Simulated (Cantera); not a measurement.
Cantera with NASA thermochemical tables; ideal gases at 1 bar, condensed phases pure. Values are per mole of reaction as written; species without (g) are pure solids or liquids, kept so even where they would boil at 1 bar.

12 O(g) + 2 Fe + 3 S = Fe2(SO4)3, with ΔH° = -5573.3 kJ and ΔS° = -1776.8 J/K at 300 K.

Question: How far is the shortcut ΔG° ≈ ΔH°(300 K) − T·ΔS°(300 K) from the full temperature-dependent value at 375, 450, 525, 600, 675, 750, 825 K?

Answer: 
```json
[
 {"T (K)": "375", "shortcut (kJ)": "-4907.1", "full (kJ)": "-4906.1", "difference (kJ)": "-0.9", "difference in log10 K": "0.13", "condensed phases": "Fe(α), S(s), Fe2(SO4)3(s)"},
 {"T (K)": "450", "shortcut (kJ)": "-4773.8", "full (kJ)": "-4769.4", "difference (kJ)": "-4.4", "difference in log10 K": "0.51", "condensed phases": "Fe(α), S(l), Fe2(SO4)3(s)"},
 {"T (K)": "525", "shortcut (kJ)": "-4640.5", "full (kJ)": "-4631.1", "difference (kJ)": "-9.5", "difference in log10 K": "0.94", "condensed phases": "Fe(α), S(l), Fe2(SO4)3(s)"},
 {"T (K)": "600", "shortcut (kJ)": "-4507.3", "full (kJ)": "-4491.9", "difference (kJ)": "-15.4", "difference in log10 K": "1.34", "condensed phases": "Fe(α), S(l), Fe2(SO4)3(s)"},
 {"T (K)": "675", "shortcut (kJ)": "-4374.0", "full (kJ)": "-4352.0", "difference (kJ)": "-22.0", "difference in log10 K": "1.70", "condensed phases": "Fe(α), S(l), Fe2(SO4)3(s)"},
 {"T (K)": "750", "shortcut (kJ)": "-4240.8", "full (kJ)": "-4211.9", "difference (kJ)": "-28.9", "difference in log10 K": "2.01", "condensed phases": "Fe(α), S(l), Fe2(SO4)3(s)"},
 {"T (K)": "825", "shortcut (kJ)": "-4107.5", "full (kJ)": "-4071.5", "difference (kJ)": "-36.0", "difference in log10 K": "2.28", "condensed phases": "Fe(α), S(l), Fe2(SO4)3(s)"}
]
```
The shortcut ignores heat capacities and the phase changes listed.
